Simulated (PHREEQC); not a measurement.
Part of a PHREEQC output (ion-association model, phreeqc.dat) (species under 1e-09 mol/kgw left out):

```
Initial solution 1.

-----------------------------Solution composition------------------------------

	Elements           Molality       Moles

	Ca                5.000e-03   5.000e-03
	S(6)              5.000e-03   5.000e-03

----------------------------Description of solution----------------------------

                                       pH  =   7.032      Charge balance
                                       pe  =   4.000
    Specific Conductance (µS/cm,  25°C)  = 931
                        Density (g/cm³)  =   0.99773
                               Volume (L)  =   1.00296
                        Activity of water  =   1.000
                 Ionic strength (mol/kgw)  =   1.582e-02
                       Mass of water (kg)  =   1.000e+00
                 Total alkalinity (eq/kg)  =   1.216e-17
                       Temperature (°C)  =  25.00
                  Electrical balance (eq)  =  -3.375e-13
 Percent error, 100*(Cat-|An|)/(Cat+|An|)  =  -0.00
                               Iterations  =   4
                                  Total H  = 1.110124e+02
                                  Total O  = 5.552622e+01

----------------------------Distribution of species----------------------------

                                               Log       Log       Log    mole V
   Species          Molality    Activity  Molality  Activity     Gamma  cm³/mol

   OH-             1.240e-07   1.090e-07    -6.907    -6.963    -0.056     -4.00
   H+              1.034e-07   9.287e-08    -6.985    -7.032    -0.047      0.00
   H2O             5.551e+01   9.998e-01     1.744    -0.000     0.000     18.07
Ca            5.000e-03
   Ca+2            3.955e-03   2.438e-03    -2.403    -2.613    -0.210    -17.86
   CaSO4           1.045e-03   1.049e-03    -2.981    -2.979     0.002      7.50
   CaOH+           4.940e-09   4.356e-09    -8.306    -8.361    -0.055     (0)
S(6)          5.000e-03
   SO4-2           3.955e-03   2.420e-03    -2.403    -2.616    -0.213     14.87
   CaSO4           1.045e-03   1.049e-03    -2.981    -2.979     0.002      7.50
   HSO4-           2.477e-08   2.185e-08    -7.606    -7.661    -0.055     40.36

------------------------------Saturation indices-------------------------------

  Phase               SI** log IAP   log K(298 K,   1 atm)

  Gypsum           -0.65     -5.23   -4.58  CaSO4:2H2O
  H2(g)           -22.11    -25.21   -3.10  H2
  H2O(g)           -1.50     -0.00    1.50  H2O
  O2(g)           -39.06    -41.95   -2.89  O2

**For a gas, SI = log10(fugacity). Fugacity = pressure * phi / 1 atm.
  For ideal gases, phi = 1.
```

Question: What share of the S does its main species hold, and what mean charge does dissolved S carry?

Answer: SO4-2 holds 79 % of the S; over all its species the charge per S is -1.58.

Precipitation was switched off in this run. Complexes and solids missing from the database can't appear. Rows of some solids may be left out of the saturation table. The pe isn't typed and stays at its default of 4, so the indices of metals, sulfur and redox gases mean little.
